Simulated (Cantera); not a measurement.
Feed: 1 mol Al(CH3)3, a varied amount of N2O, 2.4 mol H2, equilibrated at 1500 Pa.

Equilibrium computed with Cantera from the NASA thermochemical tables; the gas is ideal and each condensed phase is pure. Candidate condensed phases: Al, AlN, Al2O3, C, C6H6, C7H8, C8H18, H2O; 148 gas species. The feed counts by its element totals alone. Mutual solubility and eutectic melting of coexisting phases are not modelled. Condensed phases not in the tables: aluminium oxynitride. Kinetics and transport are ignored.

Stable condensed phases, one row left out:

```
T in °C \ n(N2O) in mol
         2.5 4.4 6.4 8.3  10  12  14  16
   1777    A   B   B   B   B   B   B   B
   1677    A   B   B   B   B   B   B   B
   1577    A   C   B   B   B   B   B   B
   1477    A   C   B   B   B   B   B   B
   1377    A   C   B   B   B   B   B   B
   1277    A   C   B   B   B   B   B   B
   1077    D   D   B   B   B   B   B   B
    977    D   D   B   B   B   B   B   B
    877    D   D   B   B   B   B   B   B
    777    D   D   B   B   B   B   B   B
    677    D   D   B   B   B   B   B   B
```

A: AlN + C; B: Al2O3; C: AlN + Al2O3; D: Al2O3 + C.

Q: Give the row for 1177 °C.

A: 2.5: Al2O3 + C; 4.4: Al2O3 + C; 6.4: Al2O3; 8.3: Al2O3; 10: Al2O3; 12: Al2O3; 14: Al2O3; 16: Al2O3.
